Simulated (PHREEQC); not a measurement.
PHREEQC input (ion-association model, phreeqc.dat):

```
SOLUTION 1
  temp 20
  units mmol/kgw
  pH 7 charge
  F 0.021
  Li 0.021
END
```

Output (species under 1e-12 mol/kgw left out):

```
Initial solution 1.

-----------------------------Solution composition------------------------------

	Elements           Molality       Moles

	F                 2.100e-05   2.100e-05
	Li                2.100e-05   2.100e-05

----------------------------Description of solution----------------------------

                                       pH  =   7.088      Charge balance
                                       pe  =   4.000
    Specific Conductance (µS/cm,  20°C)  = 1
                        Density (g/cm³)  =   0.99820
                               Volume (L)  =   1.00180
                        Activity of water  =   1.000
                 Ionic strength (mol/kgw)  =   2.108e-05
                       Mass of water (kg)  =   1.000e+00
                 Total alkalinity (eq/kg)  =   1.820e-20
                       Temperature (°C)  =  20.00
                  Electrical balance (eq)  =   2.938e-20
 Percent error, 100*(Cat-|An|)/(Cat+|An|)  =   0.00
                               Iterations  =   3
                                  Total H  = 1.110124e+02
                                  Total O  = 5.550622e+01

----------------------------Distribution of species----------------------------

                                               Log       Log       Log    mole V
   Species          Molality    Activity  Molality  Activity     Gamma  cm³/mol

   OH-             8.435e-08   8.391e-08    -7.074    -7.076    -0.002     -4.35
   H+              8.202e-08   8.159e-08    -7.086    -7.088    -0.002      0.00
   H2O             5.551e+01   1.000e+00     1.744    -0.000     0.000     18.05
F             2.100e-05
   F-              2.100e-05   2.089e-05    -4.678    -4.680    -0.002     -1.41
   HF              2.338e-09   2.338e-09    -8.631    -8.631     0.000     12.26
Li            2.100e-05
   Li+             2.100e-05   2.089e-05    -4.678    -4.680    -0.002     -1.29

------------------------------Saturation indices-------------------------------

  Phase               SI** log IAP   log K(293 K,   1 atm)

  H2(g)           -22.22    -25.30   -3.09  H2
  H2O(g)           -1.63     -0.00    1.63  H2O
  O2(g)           -40.56    -43.41   -2.85  O2

**For a gas, SI = log10(fugacity). Fugacity = pressure * phi / 1 atm.
  For ideal gases, phi = 1.
```

This is a speciation only: nothing precipitates in the calculation. Rows of some solids may be left out of the saturation table. The pe isn't typed and stays at its default of 4, so the indices of metals, sulfur and redox gases mean little.
